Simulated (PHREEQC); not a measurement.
**City or well water (model solution)**

A made-up water analysis in mg/L, 20 °C, pH 6.49, pe 12.4: Na 3.06; K 0.376; Ca 8.46; Mg 10.3; Cl 3.95; S(6) as SO4 51.7; Alkalinity as HCO3 9.1; Ba 0.735; Li 0.00267; Si as SiO2 0.0374; Cd 0.597.

Na is adjusted to close the charge balance.
Valence states are taken as typed.

Equilibrium calculation in PHREEQC: ion-association model, phreeqc.dat.

This is a speciation only: nothing precipitates in the calculation.

Question: Predict the ionic strength, specific conductance.

Answer: ionic strength 0.00236 mol/kgw; specific conductance 136 µS/cm.

Question: In which forms is S present?

Answer: SO4-2 93 %, MgSO4 5.0 %, CaSO4 2.1 % of the S.

The solution is supersaturated, for example in Barite, so a real one may precipitate; this is no full list. Species that the database lacks are ignored.
